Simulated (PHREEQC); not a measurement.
Part of a PHREEQC output (ion-association model, phreeqc.dat) (species under 1e-09 mol/kgw left out):

```
Initial solution 1.

-----------------------------Solution composition------------------------------

	Elements           Molality       Moles

	F                 7.191e-02   7.191e-02
	Tma               9.100e-04   9.100e-04

----------------------------Description of solution----------------------------

                                       pH  =   2.167      Charge balance
                                       pe  =   4.000
    Specific Conductance (µS/cm,  25°C)  = 2768
                        Density (g/cm³)  =   0.99775
                               Volume (L)  =   1.00377
                        Activity of water  =   0.999
                 Ionic strength (mol/kgw)  =   8.308e-03
                       Mass of water (kg)  =   1.000e+00
                 Total alkalinity (eq/kg)  =  -7.100e-02
                       Temperature (°C)  =  25.00
                  Electrical balance (eq)  =  -4.757e-12
 Percent error, 100*(Cat-|An|)/(Cat+|An|)  =  -0.00
                               Iterations  =   8
                                  Total H  = 1.110834e+02
                                  Total O  = 5.550622e+01

----------------------------Distribution of species----------------------------

                                               Log       Log       Log    mole V
   Species          Molality    Activity  Molality  Activity     Gamma  cm³/mol

   H+              7.398e-03   6.800e-03    -2.131    -2.167    -0.037      0.00
   H2O             5.551e+01   9.987e-01     1.744    -0.001     0.000     18.07
F             7.191e-02
   HF              6.200e-02   6.212e-02    -1.208    -1.207     0.001     12.50
   F-              6.711e-03   6.092e-03    -2.173    -2.215    -0.042     -1.26
   HF2-            1.597e-03   1.452e-03    -2.797    -2.838    -0.041     22.12
Tma           9.100e-04
   Tma+            9.100e-04   8.270e-04    -3.041    -3.082    -0.042     (0)

------------------------------Saturation indices-------------------------------

  Phase               SI** log IAP   log K(298 K,   1 atm)

  H2(g)           -12.38    -15.48   -3.10  H2
  H2O(g)           -1.50     -0.00    1.50  H2O
  O2(g)           -58.52    -61.41   -2.89  O2

**For a gas, SI = log10(fugacity). Fugacity = pressure * phi / 1 atm.
  For ideal gases, phi = 1.
```

Task: What share of the F does its main species hold, and what mean charge does dissolved F carry?

Result: HF holds 86 % of the F; over all its species the charge per F is -0.12.

This is a speciation only: nothing precipitates in the calculation. (CH3)4N+ isn't in the database: it is added as a free cation with an ion size of 4 Å. Rows of some solids may be left out of the saturation table. The pe isn't typed and stays at its default of 4, so the indices of metals, sulfur and redox gases mean little. The printed conductance leaves out ions that have no diffusion coefficient in the database.
